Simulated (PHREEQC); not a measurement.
PHREEQC input (Pitzer model, pitzer.dat):

```
SOLUTION 1
  temp 75
  units mol/kgw
  pH 7 charge
  Cl 6.4
  Ca 3.2
END
```

Output (species under 1e-10 mol/kgw left out):

```
Initial solution 1.

-----------------------------Solution composition------------------------------

	Elements           Molality       Moles

	Ca                3.200e+00   3.200e+00
	Cl                6.400e+00   6.400e+00

----------------------------Description of solution----------------------------

                                       pH  =   4.825      Charge balance
                                       pe  =   4.000
    Specific Conductance (µS/cm,  75°C)  = 273655
                        Density (g/cm³)  =   1.21060
                               Volume (L)  =   1.11941
                        Activity of water  =   0.748
                 Ionic strength (mol/kgw)  =   9.600e+00
                       Mass of water (kg)  =   1.000e+00
                 Total alkalinity (eq/kg)  =   9.036e-16
                       Temperature (°C)  =  75.00
                  Electrical balance (eq)  =  -6.919e-13
 Percent error, 100*(Cat-|An|)/(Cat+|An|)  =  -0.00
                               Iterations  =  10
                         Gamma iterations  =   6
                      Osmotic coefficient  =   1.67695
                         Density of water  =   0.97484
                                  Total H  = 1.110124e+02
                                  Total O  = 5.550622e+01

----------------------------Distribution of species----------------------------

                                                    MacInnes  MacInnes
                                MacInnes       Log       Log       Log    mole V
   Species          Molality    Activity  Molality  Activity     Gamma  cm³/mol

   OH-             2.014e-06   1.026e-08    -5.696    -7.989    -2.293     10.73
   H+              2.014e-06   1.497e-05    -5.696    -4.825     0.871      0.00
   H2O             5.551e+01   7.482e-01     1.744    -0.126     0.000     18.48
Ca            3.200e+00
   Ca+2            3.200e+00   9.346e+00     0.505     0.971     0.465    -12.16
Cl            6.400e+00
   Cl-             6.400e+00   4.410e+00     0.806     0.644    -0.162     20.70

------------------------------Saturation indices-------------------------------

  Phase               SI** log IAP   log K(348 K,   1 atm)

  H2O(g)           -0.55     -0.13    0.42  H2O
  Portlandite      -9.82    -15.01   -5.19  Ca(OH)2

**For a gas, SI = log10(fugacity). Fugacity = pressure * phi / 1 atm.
  For ideal gases, phi = 1.
```

No solid was allowed to form. Complexes and solids missing from the database can't appear. Away from 25 °C the constants follow the database's enthalpies or fits; those with neither stay at their 25 °C values. Rows of some solids may be left out of the saturation table. The pe isn't typed and stays at its default of 4, so the indices of metals, sulfur and redox gases mean little. Solids whose constants lack an enthalpy keep their 25 °C log K in the table.
